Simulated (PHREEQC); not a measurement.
# Brackish or sea water: speciation

Model water analysis in mg/L, 25 °C, pH 6.68, pe 12.7: Na 1970; K 3.35; Ca 134; Mg 176; Cl 3720; S(6) as SO4 45.8; Alkalinity as HCO3 0.196; Ba 2.75; Sr 14.2; Pb 4.35; Zn 6.29.

Valence states are taken as typed.

Equilibrium calculation in PHREEQC: ion-association model, phreeqc.dat.

No solid was allowed to form.

What specific conductance, charge-balance error does the model give?

specific conductance 11000 µS/cm; charge-balance error 0.8 %.

In which forms is C present?

HCO3- 69 %, CO2 25 %, MgHCO3+ 2.3 %, NaHCO3 2.0 %, CaHCO3+ 1.1 %, PbCO3 0.6 % of the C.

Saturation is exceeded, for instance for Barite; the values hold only as long as no solid forms. Complexes and solids missing from the database can't appear.
